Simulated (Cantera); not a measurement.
Standard-state values (1 bar) from the NASA 1993 polynomials, evaluated with Cantera. Values are per mole of reaction as written; species without (g) are pure solids or liquids, kept so even where they would boil at 1 bar.

Problem. Between 300 and 2450 K, where is each reaction favourable under standard conditions?
- SiC + 3 SiH2Cl2(g) + 3 CH2Cl2(g) = 4 SiHCl3(g) + 2 C2H4(g)

Solution. 
- SiC + 3 SiH2Cl2(g) + 3 CH2Cl2(g) = 4 SiHCl3(g) + 2 C2H4(g): ΔG° is -561 kJ at 300 K and -584 kJ at 2450 K; it stays negative (K > 1). ΔH° is -565 kJ and ΔS° 8 J/K at 2450 K.
